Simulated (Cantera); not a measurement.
**Reactions in the system N-O-Zr**

Standard-state values (1 bar) from the NASA 1993 polynomials, evaluated with Cantera. Values are per mole of reaction as written; species without (g) are pure solids or liquids, kept so even where they would boil at 1 bar. ZrN: taken at fixed stoichiometry.

ZrO2(g) + 4 ZrN ⇌ 5 Zr + 2 N2O(g)

```csv
T (K),ΔH° (kJ),ΔS° (J/K),ΔG° (kJ),log10 K,condensed phases
300,1910.4,204.9,1848.9,-321.92,"ZrN(s), Zr(α)"
1098,1903.0,191.5,1692.7,-80.52,"ZrN(s), Zr(α)"
1173,1922.5,208.8,1677.6,-74.71,"ZrN(s), Zr(β)"
1248,1921.2,207.7,1662.0,-69.56,"ZrN(s), Zr(β)"
1323,1919.9,206.7,1646.5,-65.01,"ZrN(s), Zr(β)"
1398,1918.6,205.7,1631.0,-60.94,"ZrN(s), Zr(β)"
1473,1917.3,204.8,1615.6,-57.29,"ZrN(s), Zr(β)"
1548,1916.1,204.0,1600.3,-54.00,"ZrN(s), Zr(β)"
1623,1915.0,203.3,1585.0,-51.01,"ZrN(s), Zr(β)"
```

ZrO2 ⇌ Zr + 2 O(g)

```csv
T (K),ΔH° (kJ),ΔS° (J/K),ΔG° (kJ),log10 K,condensed phases
300,1595.8,310.7,1502.6,-261.63,"ZrO2(monoclinic), Zr(α)"
1098,1595.8,312.5,1252.7,-59.59,"ZrO2(monoclinic), Zr(α)"
1173,1599.5,315.8,1229.1,-54.73,"ZrO2(monoclinic), Zr(β)"
1248,1598.9,315.3,1205.4,-50.45,"ZrO2(monoclinic), Zr(β)"
1323,1598.3,314.8,1181.8,-46.66,"ZrO2(monoclinic), Zr(β)"
1398,1597.7,314.4,1158.2,-43.27,"ZrO2(monoclinic), Zr(β)"
1473,1597.1,313.9,1134.6,-40.24,"ZrO2(monoclinic), Zr(β)"
1548,1590.9,309.8,1111.4,-37.50,"ZrO2(tetragonal), Zr(β)"
1623,1590.7,309.7,1088.2,-35.02,"ZrO2(tetragonal), Zr(β)"
```
